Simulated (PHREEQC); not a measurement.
PHREEQC input (ion-association model, phreeqc.dat):

```
SOLUTION 1
  temp 25
  units mol/kgw
  pH 7 charge
  S(6) 0.0012
  Fe(2) 0.0012
END
```

Output (species under 1e-08 mol/kgw left out):

```
Initial solution 1.

-----------------------------Solution composition------------------------------

	Elements           Molality       Moles

	Fe(2)             1.200e-03   1.200e-03
	S(6)              1.200e-03   1.200e-03

----------------------------Description of solution----------------------------

                                       pH  =   6.300      Charge balance
                                       pe  =   4.000
    Specific Conductance (µS/cm,  25°C)  = 263
                        Density (g/cm³)  =   0.99723
                               Volume (L)  =   1.00296
                        Activity of water  =   1.000
                 Ionic strength (mol/kgw)  =   4.322e-03
                       Mass of water (kg)  =   1.000e+00
                 Total alkalinity (eq/kg)  =   7.266e-16
                       Temperature (°C)  =  25.00
                  Electrical balance (eq)  =   1.494e-14
 Percent error, 100*(Cat-|An|)/(Cat+|An|)  =   0.00
                               Iterations  =   4
                                  Total H  = 1.110124e+02
                                  Total O  = 5.551102e+01

----------------------------Distribution of species----------------------------

                                               Log       Log       Log    mole V
   Species          Molality    Activity  Molality  Activity     Gamma  cm³/mol

   H+              5.345e-07   5.011e-07    -6.272    -6.300    -0.028      0.00
   OH-             2.170e-08   2.020e-08    -7.664    -7.695    -0.031     -4.07
   H2O             5.551e+01   1.000e+00     1.744    -0.000     0.000     18.07
Fe(2)         1.200e-03
   Fe+2            1.080e-03   8.217e-04    -2.967    -3.085    -0.119    -22.03
   FeSO4           1.193e-04   1.194e-04    -3.923    -3.923     0.000     18.97
   FeOH+           5.560e-07   5.186e-07    -6.255    -6.285    -0.030     (0)
S(6)          1.200e-03
   SO4-2           1.081e-03   8.174e-04    -2.966    -3.088    -0.121     14.64
   FeSO4           1.193e-04   1.194e-04    -3.923    -3.923     0.000     18.97
   HSO4-           4.275e-08   3.982e-08    -7.369    -7.400    -0.031     40.31

------------------------------Saturation indices-------------------------------

  Phase               SI** log IAP   log K(298 K,   1 atm)

  H2(g)           -20.65    -23.75   -3.10  H2
  H2O(g)           -1.50     -0.00    1.50  H2O
  Melanterite      -3.96     -6.17   -2.21  FeSO4:7H2O
  O2(g)           -41.99    -44.88   -2.89  O2

**For a gas, SI = log10(fugacity). Fugacity = pressure * phi / 1 atm.
  For ideal gases, phi = 1.
```

This is a speciation only: nothing precipitates in the calculation. Rows of some solids may be left out of the saturation table. The pe isn't typed and stays at its default of 4, so the indices of metals, sulfur and redox gases mean little.
